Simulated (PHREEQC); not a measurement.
Part of a PHREEQC output (ion-association model, wateq4f.dat) (species under 1e-09 mol/kgw left out):

```
Initial solution 1.

-----------------------------Solution composition------------------------------

	Elements           Molality       Moles

	Cl                5.000e-02   5.000e-02
	Cu(2)             1.700e-01   1.700e-01
	Fe(3)             4.000e-02   4.000e-02
	Ni                2.500e-02   2.500e-02
	S(6)              2.300e-01   2.300e-01

----------------------------Description of solution----------------------------

                                       pH  =   2.930      Charge balance
                                       pe  =   4.000
                        Activity of water  =   0.994
                 Ionic strength (mol/kgw)  =   4.412e-01
                       Mass of water (kg)  =   1.000e+00
                 Total alkalinity (eq/kg)  =  -8.000e-02
                       Temperature (°C)  =  25.00
                  Electrical balance (eq)  =   1.303e-11
 Percent error, 100*(Cat-|An|)/(Cat+|An|)  =   0.00
                               Iterations  =  16
                                  Total H  = 1.110224e+02
                                  Total O  = 5.643122e+01

----------------------------Distribution of species----------------------------

                                               Log       Log       Log    mole V
   Species          Molality    Activity  Molality  Activity     Gamma  cm³/mol

   H+              1.530e-03   1.176e-03    -2.815    -2.930    -0.114      0.00
   H2O             5.551e+01   9.936e-01     1.744    -0.003     0.000     18.07
Cl            5.000e-02
   Cl-             4.640e-02   3.027e-02    -1.333    -1.519    -0.185     (0)
   CuCl+           2.775e-03   1.830e-03    -2.557    -2.738    -0.181     (0)
   NiCl+           3.690e-04   2.697e-04    -3.433    -3.569    -0.136     (0)
   FeCl+2          3.203e-04   7.203e-05    -3.494    -4.142    -0.648     (0)
   CuCl2           2.688e-05   2.975e-05    -4.571    -4.526     0.044     (0)
   NiCl2           2.678e-05   2.965e-05    -4.572    -4.528     0.044     (0)
   FeCl2+          1.332e-05   9.740e-06    -4.875    -5.011    -0.136     (0)
   FeCl3           2.664e-08   2.949e-08    -7.574    -7.530     0.044     (0)
   CuCl3-          4.847e-09   3.196e-09    -8.315    -8.495    -0.181     (0)
Cu(2)         1.700e-01
   Cu+2            8.674e-02   2.246e-02    -1.062    -1.649    -0.587     (0)
   CuSO4           8.046e-02   8.906e-02    -1.094    -1.050     0.044     (0)
   CuCl+           2.775e-03   1.830e-03    -2.557    -2.738    -0.181     (0)
   CuCl2           2.688e-05   2.975e-05    -4.571    -4.526     0.044     (0)
   CuOH+           2.878e-07   1.897e-07    -6.541    -6.722    -0.181     (0)
   Cu2(OH)2+2      5.515e-08   1.575e-08    -7.258    -7.803    -0.544     (0)
   CuCl3-          4.847e-09   3.196e-09    -8.315    -8.495    -0.181     (0)
Fe(3)         4.000e-02
   FeSO4+          2.437e-02   1.678e-02    -1.613    -1.775    -0.162     (0)
   Fe(SO4)2-       9.753e-03   7.130e-03    -2.011    -2.147    -0.136     (0)
   FeOH+2          1.911e-03   4.297e-04    -2.719    -3.367    -0.648     (0)
   Fe+3            8.418e-04   7.879e-05    -3.075    -4.104    -1.029     (0)
   Fe2(OH)2+4      7.469e-04   4.971e-06    -3.127    -5.304    -2.177     (0)
   FeCl+2          3.203e-04   7.203e-05    -3.494    -4.142    -0.648     (0)
   Fe3(OH)4+5      3.146e-04   1.248e-07    -3.502    -6.904    -3.401     (0)
   FeHSO4+2        1.850e-04   5.285e-05    -3.733    -4.277    -0.544     (0)
   Fe(OH)2+        1.720e-04   1.202e-04    -3.765    -3.920    -0.156     (0)
   FeCl2+          1.332e-05   9.740e-06    -4.875    -5.011    -0.136     (0)
   FeCl3           2.664e-08   2.949e-08    -7.574    -7.530     0.044     (0)
   Fe(OH)3         1.182e-08   1.308e-08    -7.927    -7.883     0.044     (0)
Ni            2.500e-02
   Ni+2            1.242e-02   3.547e-03    -1.906    -2.450    -0.544     (0)
   NiSO4           1.214e-02   1.343e-02    -1.916    -1.872     0.044     (0)
   NiCl+           3.690e-04   2.697e-04    -3.433    -3.569    -0.136     (0)
   Ni(SO4)2-2      4.906e-05   1.401e-05    -4.309    -4.853    -0.544     (0)
   NiCl2           2.678e-05   2.965e-05    -4.572    -4.528     0.044     (0)
S(6)          2.300e-01
   SO4-2           8.996e-02   1.942e-02    -1.046    -1.712    -0.666     (0)
   CuSO4           8.046e-02   8.906e-02    -1.094    -1.050     0.044     (0)
   FeSO4+          2.437e-02   1.678e-02    -1.613    -1.775    -0.162     (0)
   NiSO4           1.214e-02   1.343e-02    -1.916    -1.872     0.044     (0)
   Fe(SO4)2-       9.753e-03   7.130e-03    -2.011    -2.147    -0.136     (0)
   HSO4-           3.292e-03   2.221e-03    -2.483    -2.653    -0.171     (0)
   FeHSO4+2        1.850e-04   5.285e-05    -3.733    -4.277    -0.544     (0)
   Ni(SO4)2-2      4.906e-05   1.401e-05    -4.309    -4.853    -0.544     (0)

------------------------------Saturation indices-------------------------------

  Phase               SI** log IAP   log K(298 K,   1 atm)

  Antlerite        -3.24      5.05    8.29  Cu3(OH)4SO4
  Atacamite        -3.38      3.96    7.34  Cu2(OH)3Cl
  Brochantite      -6.09      9.25   15.34  Cu4(OH)6SO4
  Bunsenite        -9.04      3.41   12.45  NiO
  Chalcanthite     -0.73     -3.37   -2.64  CuSO4:5H2O
  Cu(OH)2          -4.44      4.20    8.64  Cu(OH)2
  CuOCuSO4        -10.68      0.85   11.53  CuO:CuSO4
  CuSO4            -6.37     -3.36    3.01  CuSO4
  Fe(OH)2.7Cl.3     6.38      3.34   -3.04  Fe(OH)2.7Cl0.3
  Fe(OH)3(a)       -0.21      4.68    4.89  Fe(OH)3
  Goethite          5.68      4.68   -1.00  FeOOH
  H2(g)           -13.86    -17.01   -3.15  H2
  H2O(g)           -1.51     -0.00    1.51  H2O
  Hematite         13.37      9.36   -4.01  Fe2O3
  JarositeH         4.28     -1.11   -5.39  (H3O)Fe3(SO4)2(OH)6
  Langite          -7.54      9.25   16.79  Cu4(OH)6SO4:H2O
  Maghemite         2.98      9.36    6.39  Fe2O3
  Melanothallite   -8.42     -4.69    3.73  CuCl2
  Morenosite       -1.82     -4.18   -2.36  NiSO4:7H2O
  Ni(OH)2          -7.40      3.40   10.80  Ni(OH)2
  Ni4(OH)6SO4     -25.95      6.05   32.00  Ni4(OH)6SO4
  O2(g)           -55.48    -58.37   -2.89  O2
  Retgersite       -2.14     -4.18   -2.04  NiSO4:6H2O
  Tenorite         -3.41      4.21    7.62  CuO

**For a gas, SI = log10(fugacity). Fugacity = pressure * phi / 1 atm.
  For ideal gases, phi = 1.
```

Problem. What share of the S does its main species hold, and what mean charge does dissolved S carry?

Solution. SO4-2 holds 39 % of the S; over all its species the charge per S is -0.73.

Precipitation was switched off in this run. The solution is supersaturated, for example in Hematite (slow to form), Goethite (slow to form), so a real one may precipitate; this is no full list. Rows of some solids may be left out of the saturation table. The pe isn't typed and stays at its default of 4, so the indices of metals, sulfur and redox gases mean little.
